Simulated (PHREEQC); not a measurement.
A solution holds 0.0019 mol HF, 0.14 mol (NH4)2SiF6, 6.6e-05 mol H3AsO4 and 0.045 mol HCl per kg of water, at 25 °C. It is in equilibrium with CO2 at log p = 0 (atm). Otherwise closed; pH follows from the charge balance.

Computed with PHREEQC (ion-association model, wateq4f.dat).

```yaml
pH: 1.48
ionic_strength: 0.462 mol/kgw
activity_of_water: 0.991
total_alkalinity: -607 meq/kg
```

```json
[
 {"species": "NH4+", "molality": "0.280", "activity": "0.205", "log γ": "-0.136"},
 {"species": "SiF6-2", "molality": "0.139", "activity": "0.0307", "log γ": "-0.655"},
 {"species": "Cl-", "molality": "0.0450", "activity": "0.0292", "log γ": "-0.188"},
 {"species": "H+", "molality": "0.0434", "activity": "0.0333", "log γ": "-0.115"},
 {"species": "CO2", "molality": "0.0306", "activity": "0.0340", "log γ": "0.046"},
 {"species": "HF", "molality": "0.00705", "activity": "0.00784", "log γ": "0.046"},
 {"species": "H4SiO4", "molality": "0.000950", "activity": "0.00106", "log γ": "0.046"}
]
```

No solid was allowed to form. The solution is supersaturated, for example in Quartz (slow to form), Chalcedony (slow to form), so a real one may precipitate; this is no full list. Species that the database lacks are ignored. Carbamate, which ammonia and carbonate form, is missing from the database. SiF6-2 is the database's only silicon fluoride.
